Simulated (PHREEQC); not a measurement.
PHREEQC input (Pitzer model, pitzer.dat):

```
SOLUTION 1
  temp 25
  units mol/kgw
  pH 7 charge
  Cl 7.1
  Mn 0.65
  Na 1.3
END
```

Output:

```
Initial solution 1.

-----------------------------Solution composition------------------------------

	Elements           Molality       Moles

	Cl                7.100e+00   7.100e+00
	Mn                6.500e-01   6.500e-01
	Na                1.300e+00   1.300e+00

----------------------------Description of solution----------------------------

                                       pH  =  -1.969      Charge balance
                                       pe  =   4.000
    Specific Conductance (µS/cm,  25°C)  = 607457
                        Density (g/cm³)  =   1.15897
                               Volume (L)  =   1.14054
                        Activity of water  =   0.637
                 Ionic strength (mol/kgw)  =   7.750e+00
                       Mass of water (kg)  =   1.000e+00
                 Total alkalinity (eq/kg)  =  -4.500e+00
                       Temperature (°C)  =  25.00
                  Electrical balance (eq)  =  -2.728e-16
 Percent error, 100*(Cat-|An|)/(Cat+|An|)  =  -0.00
                               Iterations  =  17
                         Gamma iterations  =   6
                      Osmotic coefficient  =   1.84897
                         Density of water  =   0.99704
                                  Total H  = 1.155124e+02
                                  Total O  = 5.550622e+01

----------------------------Distribution of species----------------------------

                                                    MacInnes  MacInnes
                                MacInnes       Log       Log       Log    mole V
   Species          Molality    Activity  Molality  Activity     Gamma  cm³/mol

   H+              4.500e+00   9.309e+01     0.653     1.969     1.316      0.00
   OH-             2.049e-15   6.923e-17   -14.688   -16.160    -1.471      6.94
   H2O             5.551e+01   6.368e-01     1.744    -0.196     0.000     18.07
Cl            7.100e+00
   Cl-             7.100e+00   4.653e+00     0.851     0.668    -0.183     20.33
Mn            6.500e-01
   Mn+2            6.500e-01   7.456e+00    -0.187     0.872     1.060    -13.69
Na            1.300e+00
   Na+             1.300e+00   7.384e+00     0.114     0.868     0.754      1.62

------------------------------Saturation indices-------------------------------

  Phase               SI** log IAP   log K(298 K,   1 atm)

  H2O(g)           -1.70     -0.20    1.50  H2O
  Halite           -0.05      1.54    1.58  NaCl

**For a gas, SI = log10(fugacity). Fugacity = pressure * phi / 1 atm.
  For ideal gases, phi = 1.
```

This is a speciation only: nothing precipitates in the calculation. In brines, pH and single-ion activities rest on the MacInnes convention. Rows of some solids may be left out of the saturation table. The pe isn't typed and stays at its default of 4, so the indices of metals, sulfur and redox gases mean little.
